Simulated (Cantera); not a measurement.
An isothermal, constant-pressure homogeneous reactor starts with C2H6 : O2 : N2 = 0.0097 : 0.015 : 1 (molar parts), equivalence ratio 2.3, at 1398 K and 1.00 atm.

Cantera simulation using GRI-Mech 3.0 (53 species, 325 reactions); the numbers are that mechanism's predictions, not measurements.

x: mole fraction; the columns are a selection and need not sum to one.

| t (s) | x C2H6 | x O2 | x CH2CO | x O | x CH3 |
|---|---|---|---|---|---|
| 0.000100 | 0.00896 | 0.0146 | ___ | 7.57e-7 | 0.000135 |
| 0.000516 | 0.00254 | 0.0123 | ___ | 4.15e-6 | 0.000253 |
| 0.00266 | 3.68e-5 | 0.00215 | ___ | 1.01e-6 | 7.42e-5 |
| 0.0137 | 9.11e-6 | 0.000454 | ___ | 5.41e-8 | 1.79e-5 |
| 0.0707 | 1.81e-6 | 9.41e-5 | ___ | 2.81e-9 | 4.55e-6 |
| 0.365 | 2.69e-7 | 1.35e-5 | ___ | 1.14e-10 | 1.29e-6 |
| 1.88 | 1.08e-7 | 2.33e-7 | ___ | 1.33e-12 | 7.62e-7 |
| 9.70 | 9.28e-8 | <1e-12 | ___ | <1e-12 | 7.07e-7 |
| 50.0 | 7.34e-8 | <1e-12 | ___ | <1e-12 | 6.30e-7 |

Complete the blanks.


- 0.000100, x CH2CO: 7.78e-7
- 0.000516, x CH2CO: 0.000306
- 0.00266, x CH2CO: 5.89e-5
- 0.0137, x CH2CO: 1.83e-5
- 0.0707, x CH2CO: 5.17e-6
- 0.365, x CH2CO: 7.88e-7
- 1.88, x CH2CO: 2.21e-7
- 9.70, x CH2CO: 1.86e-7
- 50.0, x CH2CO: 1.55e-7
